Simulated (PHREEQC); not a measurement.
Part of a PHREEQC output (ion-association model, phreeqc.dat) (species under 1e-09 mol/kgw left out):

```
Initial solution 1.

-----------------------------Solution composition------------------------------

	Elements           Molality       Moles

	Ca                3.792e-03   3.792e-03
	Cl                2.437e-02   2.437e-02
	K                 4.322e-04   4.322e-04
	Mg                4.401e-04   4.401e-04
	Na                6.394e-02   6.394e-02
	O(0)              5.506e-05   5.506e-05
	S(6)              3.321e-02   3.321e-02
	Si                4.028e-04   4.028e-04

----------------------------Description of solution----------------------------

                                       pH  =   2.020
                                       pe  =   8.700
    Specific Conductance (µS/cm,  25°C)  = 10418
                        Density (g/cm³)  =   1.00170
                               Volume (L)  =   1.00405
                        Activity of water  =   0.998
                 Ionic strength (mol/kgw)  =   1.008e-01
                       Mass of water (kg)  =   1.000e+00
                 Total alkalinity (eq/kg)  =  -2.067e-02
                       Temperature (°C)  =  25.00
                  Electrical balance (eq)  =   2.723e-03
 Percent error, 100*(Cat-|An|)/(Cat+|An|)  =   1.75
                               Iterations  =   5
                                  Total H  = 1.110347e+02
                                  Total O  = 5.564071e+01

---------------------------------Redox couples---------------------------------

	Redox couple             pe  Eh (volts)

	O(-2)/O(0)          18.3630      1.0863

----------------------------Distribution of species----------------------------

                                               Log       Log       Log    mole V
   Species          Molality    Activity  Molality  Activity     Gamma  cm³/mol

   H+              1.158e-02   9.550e-03    -1.936    -2.020    -0.084      0.00
   H2O             5.551e+01   9.977e-01     1.744    -0.001     0.000     18.07
Ca            3.792e-03
   Ca+2            2.440e-03   9.513e-04    -2.613    -3.022    -0.409    -17.43
   CaSO4           1.250e-03   1.279e-03    -2.903    -2.893     0.010      7.50
   CaHSO4+         1.028e-04   8.029e-05    -3.988    -4.095    -0.107     (0)
Cl            2.437e-02
   Cl-             2.437e-02   1.867e-02    -1.613    -1.729    -0.116     18.34
K             4.322e-04
   K+              4.110e-04   3.139e-04    -3.386    -3.503    -0.117      9.24
   KSO4-           2.117e-05   1.667e-05    -4.674    -4.778    -0.104     34.37
Mg            4.401e-04
   Mg+2            2.584e-04   1.049e-04    -3.588    -3.979    -0.391    -21.13
   MgSO4           1.817e-04   1.860e-04    -3.741    -3.731     0.010      5.84
Na            6.394e-02
   Na+             6.162e-02   4.835e-02    -1.210    -1.316    -0.105     -1.09
   NaSO4-          2.325e-03   1.832e-03    -2.634    -2.737    -0.104     16.32
O(0)          5.506e-05
   O2              2.753e-05   2.818e-05    -4.560    -4.550     0.010     30.40
S(6)          3.321e-02
   SO4-2           2.034e-02   7.560e-03    -1.692    -2.121    -0.430     15.59
   HSO4-           8.991e-03   7.020e-03    -2.046    -2.154    -0.107     40.54
   NaSO4-          2.325e-03   1.832e-03    -2.634    -2.737    -0.104     16.32
   CaSO4           1.250e-03   1.279e-03    -2.903    -2.893     0.010      7.50
   MgSO4           1.817e-04   1.860e-04    -3.741    -3.731     0.010      5.84
   CaHSO4+         1.028e-04   8.029e-05    -3.988    -4.095    -0.107     (0)
   KSO4-           2.117e-05   1.667e-05    -4.674    -4.778    -0.104     34.37
Si            4.028e-04
   H4SiO4          4.028e-04   4.122e-04    -3.395    -3.385     0.010     52.08

------------------------------Saturation indices-------------------------------

  Phase               SI** log IAP   log K(298 K,   1 atm)

  Chalcedony        0.17     -3.38   -3.55  SiO2
  Chrysotile      -38.79     -6.59   32.20  Mg3Si2O5(OH)4
  Gypsum           -0.56     -5.15   -4.58  CaSO4:2H2O
  H2(g)           -21.49    -24.59   -3.10  H2
  H2O(g)           -1.50     -0.00    1.50  H2O
  Halite           -4.61     -3.04    1.57  NaCl
  O2(g)            -1.66     -4.55   -2.89  O2
  Quartz            0.60     -3.38   -3.98  SiO2
  Sepiolite       -25.79    -10.03   15.76  Mg2Si3O7.5OH:3H2O
  Sepiolite(d)    -28.69    -10.03   18.66  Mg2Si3O7.5OH:3H2O
  SiO2(a)          -0.67     -3.38   -2.71  SiO2
  Sylvite          -6.13     -5.23    0.90  KCl
  Talc            -34.75    -13.35   21.40  Mg3Si4O10(OH)2

**For a gas, SI = log10(fugacity). Fugacity = pressure * phi / 1 atm.
  For ideal gases, phi = 1.
```

Problem. What share of the S does its main species hold, and what mean charge does dissolved S carry?

Solution. SO4-2 holds 61 % of the S; over all its species the charge per S is -1.56.

This is a speciation only: nothing precipitates in the calculation. Examples of supersaturated solids here: Quartz (slow to form), Chalcedony (slow to form). Others may be too. Rows of some solids may be left out of the saturation table.
